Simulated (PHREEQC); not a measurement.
## Copper plating or etch bath (model solution)

Dissolve 7.1 mmol/kgw CuSO4, 27 mmol/kgw H2SO4 and 8.9 mmol/kgw FeCl3 at 70 °C. Closed to the air; pH follows from the charge balance.

Computed with PHREEQC (ion-association model, wateq4f.dat).

Q: Give the saturation index SI = log(IAP/K) of Chalcanthite (CuSO4:5H2O), Tenorite (CuO), Goethite (FeOOH), Hematite (Fe2O3), before anything precipitates. Which could form?

A: Chalcanthite -2.89; Tenorite -5.71; Goethite +3.04; Hematite +8.27. Supersaturated: Goethite, Hematite. (pH 1.56.)

At this temperature some constants are extrapolated from 25 °C, and those without enthalpy data are left unchanged.
